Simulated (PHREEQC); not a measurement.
Brackish or sea water: an equilibrium model

Synthetic water in mg/kgw, 20 °C, pH 7.01: Na 13200; K 53; Ca 374; Mg 550; Cl 17400; S(6) as SO4 8580; Alkalinity as HCO3 0.058; Li 5.16; Ba 2.75.

Valence states are taken as typed.

All values are PHREEQC results (Pitzer model, pitzer.dat), not measurements.

ionic strength: 0.776 mol/kgw
activity of water: 0.981
density: 1.028 g/cm³
osmotic coefficient: 0.872
charge-balance error: -2.2 %

```tsv
species	molality	activity	log γ
Na+	0.574	0.385	-0.173
Cl-	0.491	0.303	-0.209
SO4-2	0.0893	0.00805	-1.045
Mg+2	0.0226	0.00479	-0.674
Ca+2	0.00933	0.00169	-0.741
K+	0.00136	0.000841	-0.207
Li+	0.000743	0.000566	-0.119
Ba+2	2.00e-5	2.87e-6	-0.844
HCO3-	9.97e-7	6.06e-7	-0.216
H+	1.32e-7	9.77e-8	-0.129
CO2	1.26e-7	1.42e-7	0.051
```

No solid was allowed to form. Examples of supersaturated solids here: Barite. Others may be too.
